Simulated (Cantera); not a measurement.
Cantera with NASA thermochemical tables; ideal gases at 1 bar, condensed phases pure. Values are per mole of reaction as written; species without (g) are pure solids or liquids, kept so even where they would boil at 1 bar.

Problem. Between 973 and 1373 K, where is each reaction favourable under standard conditions?
- 6 K2SO4 ⇌ 12 K + 8 O3(g) + 3 S2(g)

Solution. 
- 6 K2SO4 ⇌ 12 K + 8 O3(g) + 3 S2(g): ΔG° is 7890 kJ at 973 K and 7045 kJ at 1373 K; it stays positive (K < 1). ΔH° is 9685 kJ and ΔS° 1923 J/K at 1373 K.
